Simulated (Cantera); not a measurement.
What does this Cantera script print?

```python
import numpy as np
import cantera as ct

gas = ct.Solution("gri30.yaml")
gas.TPX = 725, 1900000, {'C2H4': 1, 'O2': 3.75, 'N2': 14.1}
inlet = ct.Reservoir(gas, clone=True)
gas.equilibrate("HP")  # start burning
reactor = ct.IdealGasConstPressureReactor(gas, energy="on", clone=False)
exhaust = ct.Reservoir(gas, clone=True)
tau = [0.36, 0.11, 0.031, 0.0092, 0.0027, 0.0008, 0.00023, 6.9e-05, 2e-05, 6e-06][0]
for a, b in ((inlet, reactor), (reactor, exhaust)):
    ct.MassFlowController(a, b, mdot=lambda t: reactor.mass / tau)
net = ct.ReactorNet([reactor])
show = ['C2H4', 'O2', 'CH3', 'CH2O', 'C2H6']

rows = []
print(f"{'tau/s':>10s}{'T/K':>9s}" + "".join(f"{s:>11s}" for s in show))
for tau in [0.36, 0.11, 0.031, 0.0092, 0.0027, 0.0008, 0.00023, 6.9e-05, 2e-05, 6e-06]:
    net.initial_time = 0.0
    net.advance(30 * tau)
    before = gas.X
    net.advance(40 * tau)
    drift = np.max(np.abs(gas.X - before) / (gas.X + 1e-9))
    rows.append([gas.T, *gas[show].X, drift])
    print(f"{tau:10.3e}{gas.T:9.1f}" + "".join(f"{x:11.3e}" for x in gas[show].X))
```

It prints:

```
     tau/s      T/K       C2H4         O2        CH3       CH2O       C2H6
 3.600e-01   2468.1  1.901e-08  3.626e-02  2.394e-09  2.095e-09  1.094e-14
 1.100e-01   2468.6  6.198e-08  3.640e-02  7.819e-09  6.806e-09  3.578e-14
 3.100e-02   2469.8  2.175e-07  3.681e-02  2.756e-08  2.401e-08  1.271e-13
 9.200e-03   2472.3  7.147e-07  3.770e-02  9.137e-08  8.006e-08  4.344e-13
 2.700e-03   2474.0  2.331e-06  3.899e-02  3.020e-07  2.668e-07  1.609e-12
 8.000e-04   2469.4  7.326e-06  4.029e-02  9.641e-07  8.561e-07  7.064e-12
 2.300e-04   2447.9  2.196e-05  4.191e-02  2.965e-06  2.632e-06  4.095e-11
 6.900e-05   2398.3  5.693e-05  4.458e-02  8.019e-06  7.079e-06  2.531e-10
 2.000e-05   2306.2  1.472e-04  4.949e-02  2.171e-05  1.898e-05  1.881e-09
 6.000e-06   2158.5  4.413e-04  5.880e-02  6.458e-05  5.691e-05  2.243e-08
```

Computed with Cantera and GRI-Mech 3.0 (53 species, 325 reactions). GRI-Mech 3.0 was tuned for natural gas; its chemistry of ethylene as a main component is partial and can be far from experiment. The pressure lies above the range GRI-Mech 3.0 was tuned for (to about 10 atm).
